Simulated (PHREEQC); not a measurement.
PHREEQC input (Pitzer model, pitzer.dat):

```
SOLUTION 1
  temp 31
  units mol/kgw
  pH 7 charge
  Cl 0.87
  Na 0.87
  B 0.019
END
```

Output (species under 1e-10 mol/kgw left out):

```
Initial solution 1.

-----------------------------Solution composition------------------------------

	Elements           Molality       Moles

	B                 1.900e-02   1.900e-02
	Cl                8.700e-01   8.700e-01
	Na                8.700e-01   8.700e-01

----------------------------Description of solution----------------------------

                                       pH  =   5.305      Charge balance
                                       pe  =   4.000
    Specific Conductance (µS/cm,  31°C)  = 80962
                        Density (g/cm³)  =   1.02949
                               Volume (L)  =   1.02188
                        Activity of water  =   0.971
                 Ionic strength (mol/kgw)  =   8.700e-01
                       Mass of water (kg)  =   1.000e+00
                 Total alkalinity (eq/kg)  =   5.552e-14
                       Temperature (°C)  =  31.00
                  Electrical balance (eq)  =  -9.897e-12
 Percent error, 100*(Cat-|An|)/(Cat+|An|)  =  -0.00
                               Iterations  =  11
                         Gamma iterations  =   4
                      Osmotic coefficient  =   0.93431
                         Density of water  =   0.99534
                                  Total H  = 1.110694e+02
                                  Total O  = 5.556322e+01

----------------------------Distribution of species----------------------------

                                                    MacInnes  MacInnes
                                MacInnes       Log       Log       Log    mole V
   Species          Molality    Activity  Molality  Activity     Gamma  cm³/mol

   H+              5.486e-06   4.958e-06    -5.261    -5.305    -0.044      0.00
   OH-             5.506e-09   3.089e-09    -8.259    -8.510    -0.251     -2.08
   H2O             5.551e+01   9.708e-01     1.744    -0.013     0.000     18.10
B             1.900e-02
   B(OH)3          1.899e-02   1.880e-02    -1.721    -1.726    -0.005     39.65
   B(OH)4-         5.339e-06   2.123e-06    -5.273    -5.673    -0.401     (0)
   B3O3(OH)4-      1.411e-07   4.213e-08    -6.851    -7.375    -0.525     (0)
Cl            8.700e-01
   Cl-             8.700e-01   5.340e-01    -0.060    -0.272    -0.212     19.05
Na            8.700e-01
   Na+             8.700e-01   6.198e-01    -0.060    -0.208    -0.147     -0.14

------------------------------Saturation indices-------------------------------

  Phase               SI** log IAP   log K(304 K,   1 atm)

  Borax            -9.24      3.23   12.46  Na2(B4O5(OH)4):8H2O
  Boric_acid,s     -1.70     -1.73   -0.03  B(OH)3
  H2O(g)           -1.36     -0.01    1.35  H2O
  Halite           -2.07     -0.48    1.59  NaCl
  NaB5O8:5H2O      -9.40     -3.51    5.89  NaB5O8:5H2O
  NaBO2:4H2O       -6.24      3.33    9.57  NaBO2:4H2O

**For a gas, SI = log10(fugacity). Fugacity = pressure * phi / 1 atm.
  For ideal gases, phi = 1.
```

Precipitation was switched off in this run. Complexes and solids missing from the database can't appear. Rows of some solids may be left out of the saturation table. The pe isn't typed and stays at its default of 4, so the indices of metals, sulfur and redox gases mean little.
